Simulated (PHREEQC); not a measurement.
Predominance of Al at 25 °C: total Al 5e-05 mol/kgw, in an inert sodium salt; pH is set by adding NaOH or an inert acid, and the ionic strength runs from 0.010 to 0.54 mol/kgw over the map. No CO2 enters from the air. The second axis is log10 of total S(6) in mol/kgw; Al is present as Al, under 0.21 atm of O2. Solids allowed: Gibbsite, Basaluminite. Others were left out.  Each point names the form that holds most of the Al.

Model: ion-association model, wateq4f.dat, run in PHREEQC.

Task: At log total S(6) = -4.57, how does the predominant form change with pH (grid from 1 to 9, step 0.5)?

Result: Al+3 at pH 1 to 4; Gibbsite (solid) at pH 4.5 to 9.

Task: At log total S(6) = -1.57, how does the predominant form change with pH (grid from 1 to 9, step 0.5)?

Result: Al+3 at pH 1; AlSO4+ at pH 1.5 to 4.5; Gibbsite (solid) at pH 5 to 9.

Phases and species missing from the database can't appear, and slow reactions may keep a real system off this map.
